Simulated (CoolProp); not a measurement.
Acetone at 230.56 K and 0.2 MPa is throttled through a valve to 0.0843 MPa with no heat exchange. Each further row changes one setting.

The numbers come from the reference Helmholtz-energy equation of state, Lemmon 2006 in CoolProp. It is a short technical equation, of lower accuracy than the large ones.

```json
[
 {"case": "as stated", "temperature change (K)": "+0.0"},
 {"case": "outlet pressure 0.0253 MPa", "temperature change (K)": "+0.1"},
 {"case": "outlet pressure 0.11 MPa", "temperature change (K)": "+0.0"}
]
```
